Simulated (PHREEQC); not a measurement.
PHREEQC input (ion-association model, phreeqc.dat):

```
SOLUTION 1
  temp 45
  units mol/kgw
  pH 7 charge
  F 0.161844
  N(-3) 0.0014
  Si 7.4e-05
  S(6) 0.22
END
```

Output (species under 1e-08 mol/kgw left out):

```
Initial solution 1.

-----------------------------Solution composition------------------------------

	Elements           Molality       Moles

	F                 1.618e-01   1.618e-01
	N(-3)             1.400e-03   1.400e-03
	S(6)              2.200e-01   2.200e-01
	Si                7.400e-05   7.400e-05

----------------------------Description of solution----------------------------

                                       pH  =   0.728      Charge balance
                                       pe  =   4.000
    Specific Conductance (µS/cm,  45°C)  = 109595
                        Density (g/cm³)  =   1.00402
                               Volume (L)  =   1.02074
                        Activity of water  =   0.989
                 Ionic strength (mol/kgw)  =   2.608e-01
                       Mass of water (kg)  =   1.000e+00
                 Total alkalinity (eq/kg)  =  -6.004e-01
                       Temperature (°C)  =  45.00
                  Electrical balance (eq)  =  -2.439e-13
 Percent error, 100*(Cat-|An|)/(Cat+|An|)  =  -0.00
                               Iterations  =  19
                                  Total H  = 1.116182e+02
                                  Total O  = 5.638622e+01

----------------------------Distribution of species----------------------------

                                               Log       Log       Log    mole V
   Species          Molality    Activity  Molality  Activity     Gamma  cm³/mol

   H+              2.396e-01   1.873e-01    -0.620    -0.728    -0.107      0.00
   H2O             5.551e+01   9.894e-01     1.744    -0.005     0.000     18.19
F             1.618e-01
   HF              1.600e-01   1.699e-01    -0.796    -0.770     0.026     13.21
   F-              6.149e-04   4.161e-04    -3.211    -3.381    -0.170     -0.87
   HF2-            4.149e-04   3.023e-04    -3.382    -3.520    -0.137     23.13
   SiF6-2          7.400e-05   1.923e-05    -4.131    -4.716    -0.585     45.30
N(-3)         1.400e-03
   NH4+            1.324e-03   8.553e-04    -2.878    -3.068    -0.190     18.63
   NH4SO4-         7.580e-05   5.523e-05    -4.120    -4.258    -0.137     42.71
S(6)          2.200e-01
   HSO4-           2.002e-01   1.458e-01    -0.699    -0.836    -0.137     41.67
   SO4-2           1.976e-02   5.013e-03    -1.704    -2.300    -0.596     18.15
   NH4SO4-         7.580e-05   5.523e-05    -4.120    -4.258    -0.137     42.71
Si            7.400e-05
   SiF6-2          7.400e-05   1.923e-05    -4.131    -4.716    -0.585     45.30

------------------------------Saturation indices-------------------------------

  Phase               SI** log IAP   log K(318 K,   1 atm)

  Chalcedony       -7.63    -10.96   -3.33  SiO2
  H2(g)            -9.55    -12.69   -3.13  H2
  H2O(g)           -1.03     -0.00    1.03  H2O
  NH3(g)          -12.42    -11.01    1.41  NH3
  O2(g)           -57.96    -60.97   -3.01  O2
  Quartz           -7.26    -10.96   -3.70  SiO2
  SiO2(a)          -8.40    -10.96   -2.56  SiO2

**For a gas, SI = log10(fugacity). Fugacity = pressure * phi / 1 atm.
  For ideal gases, phi = 1.
```

Precipitation was switched off in this run. At this temperature some constants are extrapolated from 25 °C, and those without enthalpy data are left unchanged. SiF6-2 is the database's only silicon fluoride. Rows of some solids may be left out of the saturation table. The pe isn't typed and stays at its default of 4, so the indices of metals, sulfur and redox gases mean little. Solids whose constants lack an enthalpy keep their 25 °C log K in the table.
